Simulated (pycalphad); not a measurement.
An equivalent pycalphad script:

```python
from pycalphad import Database, equilibrium, calculate, variables as v
import numpy as np
db = Database('COST507.tdb')
comps = ['TI', 'SI', 'VA']
phases = ['BCC_A2', 'DIAMOND_A4', 'HCP_A3', 'LIQUID', 'SI2TI', 'SI3TI5', 'SI4TI5', 'SITI', 'SITI3']
eq = equilibrium(db, comps, phases, {v.X('SI'): 0.0067, v.T: np.arange(2600, 499, -100), v.P: 101325, v.N: 1}, output=['HM', 'SM'])
```

Source of the numbers: pycalphad with the COST 507 light-alloy database (1999); pressure 1 atm. The data set is of 1999 and partly superseded. Amounts are mole fractions of atoms. Diffusion is slow at the low end, where real alloys seldom reach equilibrium.

Results at three of the temperatures:

```
T = 2600.00 K, P = 101325 Pa, N = 1 mol of atoms
G = -191226 J/mol, H = 99215 J/mol, S = 111.71 J/(mol K)  (SER reference)
chemical potentials (J/mol): Ti -189690, Si -419011
phase             fraction      x(Ti)      x(Si)
LIQUID              1.0000     0.9933     0.0067
```

```
T = 1800.00 K, P = 101325 Pa, N = 1 mol of atoms
G = -109025 J/mol, H = 49422 J/mol, S = 88.03 J/(mol K)  (SER reference)
chemical potentials (J/mol): Ti -107780, Si -293605
phase             fraction      x(Ti)      x(Si)
BCC_A2              1.0000     0.9933     0.0067
```

```
T = 500.00 K, P = 101325 Pa, N = 1 mol of atoms
G = -18139 J/mol, H = 4061 J/mol, S = 44.40 J/(mol K)  (SER reference)
chemical potentials (J/mol): Ti -16852, Si -208987
phase             fraction      x(Ti)      x(Si)
HCP_A3              0.9822     0.9977     0.0023
SITI3               0.0178     0.7500     0.2500
```

Changes of the phase set, refined by bisection:

```tsv
T (K)	phases above	phases below
1928.7	LIQUID	BCC_A2 + LIQUID
1850.1	BCC_A2 + LIQUID	BCC_A2
1145.6	BCC_A2	BCC_A2 + HCP_A3
1139.4	BCC_A2 + HCP_A3	HCP_A3 + SITI3
```

Database names, with the compositions (at.%) that they take in these runs: SITI3: Ti 75 Si 25. BCC_A2 is bcc; HCP_A3 is hcp.
